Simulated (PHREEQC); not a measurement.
Solution (25 °C): 0.003 mol/kgw HF, 0.16 mol/kgw NH4F and 5.6e-05 mol/kgw H3PO4. It is in equilibrium with CO2 at log p = -3.4 (atm). Otherwise closed; pH follows from the charge balance.

Equilibrium calculation in PHREEQC: ion-association model, phreeqc.dat.

```
Quantity                     Result
--------------------  -------------
pH                             4.94
ionic strength        0.160 mol/kgw
specific conductance    16600 µS/cm
density                 1.000 g/cm³
total alkalinity       -3.06 meq/kg
```

```tsv
species	molality	activity	log γ
NH4+	0.160	0.112	-0.154
F-	0.159	0.115	-0.140
HF	0.00190	0.00197	0.016
HF2-	0.00115	0.000870	-0.121
H2PO4-	5.52e-5	4.20e-5	-0.119
H+	1.42e-5	1.14e-5	-0.093
CO2	1.31e-5	1.36e-5	0.016
NH3	5.41e-6	5.61e-6	0.016
HPO4-2	7.10e-7	2.28e-7	-0.492
HCO3-	6.91e-7	5.25e-7	-0.119
H3PO4	6.79e-8	7.05e-8	0.016
OH-	1.22e-9	8.82e-10	-0.140
```

No solid was allowed to form.
